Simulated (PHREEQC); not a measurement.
Dissolve 0.0039 mol HF, 0.091 mol NaF, 0.0018 mol H4SiO4 and 0.0011 mol H3PO4 per kg of water at 65 °C. Closed to the air; pH follows from the charge balance.

The numbers come from PHREEQC with the ion-association model, phreeqc.dat.

| quantity | before | after |
|---|---|---|
| pH | 5.49 | 5.72 |
| ionic strength (mol/kgw) | 0.0896 | 0.0925 |
| F- (mol/kgw) | 0.0851 | 0.0896 |
| H2PO4- (mol/kgw) | 0.00104 | 0.00101 |
| SiF6-2 (mol/kgw) | 0.00103 | 0.000306 |
| H4SiO4 (mol/kgw) | 0.000767 | 0.00149 |
| SI of Chalcedony (SiO2) | +0.04 | +0.33 |

What was changed between the two runs?
A. NaF left out
B. diluted 2-fold with water
C. H4SiO4 replaced by Na2SiO3 at the same molality
D. 0.049 mol/kgw HCl added
E. 0.0019 mol/kgw Na2CO3 added

E, 0.0019 mol/kgw Na2CO3 added

This is a speciation only: nothing precipitates in the calculation. Some of these states are supersaturated (in Quartz (slow to form), Chalcedony (slow to form), for instance). Constants without temperature data keep their 25 °C values here. SiF6-2 is the database's only silicon fluoride.
